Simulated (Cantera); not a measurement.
Input (Python, Cantera):

```python
import numpy as np
import cantera as ct

gas = ct.Solution("gri30.yaml")
gas.TPX = 500, 500000, {'C2H4': 1, 'O2': 4.05, 'N2': 15.2}
inlet = ct.Reservoir(gas, clone=True)
gas.equilibrate("HP")  # start burning
reactor = ct.IdealGasConstPressureReactor(gas, energy="on", clone=False)
exhaust = ct.Reservoir(gas, clone=True)
tau = [0.047, 0.023, 0.011, 0.0057, 0.0028, 0.0014, 0.00068, 0.00034, 0.00017, 8.3e-05, 4.1e-05, 2e-05, 1e-05][0]
for a, b in ((inlet, reactor), (reactor, exhaust)):
    ct.MassFlowController(a, b, mdot=lambda t: reactor.mass / tau)
net = ct.ReactorNet([reactor])
show = ['C2H4', 'O2', 'CO', 'N2O', 'CO2']

rows = []
print(f"{'tau/s':>10s}{'T/K':>9s}" + "".join(f"{s:>11s}" for s in show))
for tau in [0.047, 0.023, 0.011, 0.0057, 0.0028, 0.0014, 0.00068, 0.00034, 0.00017, 8.3e-05, 4.1e-05, 2e-05, 1e-05]:
    net.initial_time = 0.0
    net.advance(30 * tau)
    before = gas.X
    net.advance(40 * tau)
    drift = np.max(np.abs(gas.X - before) / (gas.X + 1e-9))
    rows.append([gas.T, *gas[show].X, drift])
    print(f"{tau:10.3e}{gas.T:9.1f}" + "".join(f"{x:11.3e}" for x in gas[show].X))
```

It prints:

```
     tau/s      T/K       C2H4         O2         CO        N2O        CO2
 4.700e-02   2220.3  1.007e-06  5.091e-02  1.524e-03  8.394e-07  9.706e-02
 2.300e-02   2219.7  1.961e-06  5.131e-02  1.696e-03  8.741e-07  9.686e-02
 1.100e-02   2216.8  3.788e-06  5.166e-02  2.030e-03  9.429e-07  9.649e-02
 5.700e-03   2211.2  6.550e-06  5.197e-02  2.558e-03  1.048e-06  9.591e-02
 2.800e-03   2200.6  1.128e-05  5.241e-02  3.505e-03  1.206e-06  9.487e-02
 1.400e-03   2184.1  1.839e-05  5.303e-02  4.954e-03  1.363e-06  9.327e-02
 6.800e-04   2158.8  2.982e-05  5.398e-02  7.168e-03  1.457e-06  9.083e-02
 3.400e-04   2125.1  4.722e-05  5.529e-02  1.010e-02  1.446e-06  8.758e-02
 1.700e-04   2080.6  7.600e-05  5.712e-02  1.396e-02  1.352e-06  8.328e-02
 8.300e-05   2021.4  1.296e-04  5.980e-02  1.914e-02  1.211e-06  7.746e-02
 4.100e-05   1946.9  2.374e-04  6.378e-02  2.599e-02  1.052e-06  6.968e-02
 2.000e-05   1843.9  5.261e-04  7.085e-02  3.631e-02  8.492e-07  5.767e-02
 1.000e-05    500.0  4.938e-02  2.000e-01  1.188e-15  4.810e-21  5.481e-16
```

Model: GRI-Mech 3.0 (53 species, 325 reactions), integrated in Cantera. GRI-Mech 3.0 was tuned for natural gas; its chemistry of ethylene as a main component is partial and can be far from experiment.
